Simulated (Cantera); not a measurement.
Cantera run, input and output.

```python
import numpy as np
import cantera as ct

gas = ct.Solution("gri30.yaml")
gas.TPX = 1450, 25000, {'CH4': 1, 'C2H6': 0.12, 'C3H8': 0.96, 'O2': 15, 'N2': 56.6}
reactor = ct.IdealGasReactor(gas, energy="on", clone=False)
net = ct.ReactorNet([reactor])
net.rtol, net.atol = 1e-08, 1e-16
show = ['CH4', 'C2H6', 'C3H8', 'H2O2', 'CH2CO', 'C2H4', 'OH']
times = np.geomspace(2e-06, 0.2, 13)

steps = ct.SolutionArray(gas, extra=["t"])
rows = []
print(f"{'t/s':>10s}{'T/K':>9s}{'P/Pa':>11s}" + "".join(f"{s:>11s}" for s in show))
for t in times:
    while net.time < t:
        t_next = net.step()
        steps.append(gas.state, t=t_next)
    rows.append([np.interp(t, steps.t, y) for y in (steps.T, steps.P, *steps(*show).X.T)])
    print(f"{t:10.3e}{rows[-1][0]:9.1f}{rows[-1][1]:11.4g}" + "".join(f"{x:11.3e}" for x in rows[-1][2:]))
rate = np.gradient(steps.T, steps.t)
print("integrator steps:", len(steps.t))
if steps.T.max() > steps.T[0] + 200:
    print(f"time of steepest temperature rise: {steps.t[rate.argmax()]:.4e} s")
gas.TPX = 1450, 25000, {'CH4': 1, 'C2H6': 0.12, 'C3H8': 0.96, 'O2': 15, 'N2': 56.6}
gas.equilibrate("UV")
print(f"equilibrium (UV): T = {gas.T:.1f} K  " + "  ".join(f"{s} {gas[s].X[0]:.3e}" for s in show))
```

Result:

```
       t/s      T/K       P/Pa        CH4       C2H6       C3H8       H2O2      CH2CO       C2H4         OH
 2.000e-06   1449.8    2.5e+04  1.357e-02  1.628e-03  1.301e-02  6.506e-10  1.213e-12  3.187e-06  2.166e-07
 5.220e-06   1449.5  2.499e+04  1.357e-02  1.627e-03  1.299e-02  1.004e-08  2.707e-10  2.029e-05  1.822e-06
 1.363e-05   1448.6  2.498e+04  1.356e-02  1.621e-03  1.289e-02  1.413e-07  1.993e-08  1.082e-04  6.443e-06
 3.557e-05   1446.4  2.495e+04  1.352e-02  1.602e-03  1.256e-02  1.449e-06  5.321e-07  4.404e-04  1.544e-05
 9.283e-05   1444.4  2.496e+04  1.331e-02  1.580e-03  1.127e-02  4.086e-06  1.352e-05  1.808e-03  3.752e-05
 2.423e-04   1510.3  2.642e+04  1.139e-02  1.273e-03  4.190e-03  2.626e-05  6.441e-04  8.370e-03  3.027e-04
 6.325e-04   2248.3   4.05e+04  4.802e-19  3.355e-35  1.243e-51  5.982e-08  8.180e-21  3.843e-28  1.587e-02
 1.651e-03   2446.4  4.353e+04  4.617e-19  7.530e-36  1.710e-52  7.324e-08  7.731e-21  1.374e-28  1.428e-02
 4.309e-03   2507.7  4.444e+04  5.254e-19  4.698e-36  1.212e-52  1.087e-07  6.115e-21  8.904e-29  1.295e-02
 1.125e-02   2502.7  4.433e+04  5.029e-19  4.300e-36  1.072e-52  1.073e-07  5.674e-21  8.119e-29  1.266e-02
 2.936e-02   2494.6  4.417e+04  4.707e-19  3.815e-36  9.021e-53  1.045e-07  5.118e-21  7.168e-29  1.228e-02
 7.662e-02   2490.5  4.409e+04  4.552e-19  3.590e-36  8.264e-53  1.031e-07  4.856e-21  6.729e-29  1.210e-02
 2.000e-01   2490.3  4.408e+04  4.543e-19  3.577e-36  8.219e-53  1.030e-07  4.840e-21  6.703e-29  1.209e-02
integrator steps: 1654
time of steepest temperature rise: 3.0758e-04 s
equilibrium (UV): T = 2490.3 K  CH4 6.778e-19  C2H6 7.392e-36  C3H8 1.807e-52  H2O2 1.030e-07  CH2CO 5.842e-21  C2H4 8.425e-29  OH 1.209e-02
```

Computed with Cantera and GRI-Mech 3.0 (53 species, 325 reactions). GRI-Mech 3.0 was tuned for natural gas; its chemistry of propane as a main component is partial and can be far from experiment.
